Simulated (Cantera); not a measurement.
## Reactions in the system C-H-K-O

Standard-state values (1 bar) from the NASA 1993 polynomials, evaluated with Cantera. Values are per mole of reaction as written; species without (g) are pure solids or liquids, kept so even where they would boil at 1 bar.

C₆H₆(g) + 6 KOH = 6 H₂(g) + 6 K(g) + 6 CO(g)

```
T (K)  ΔH° (kJ)  ΔS° (J/K)  ΔG° (kJ)  log10 K  condensed phases
-----  --------  ---------  --------  -------  ----------------
300      2336.3     2189.4    1679.5  -292.42            KOH(s)
900      2163.6     1908.2     446.2   -25.90            KOH(l)
1000     2143.4     1887.0     256.4   -13.39            KOH(l)
1100     2122.8     1867.4      68.7    -3.26            KOH(l)
1200     2102.1     1849.3    -117.1     5.10            KOH(l)
1300     2081.3     1832.7    -301.2    12.10            KOH(l)
1400     2060.4     1817.2    -483.7    18.05            KOH(l)
```
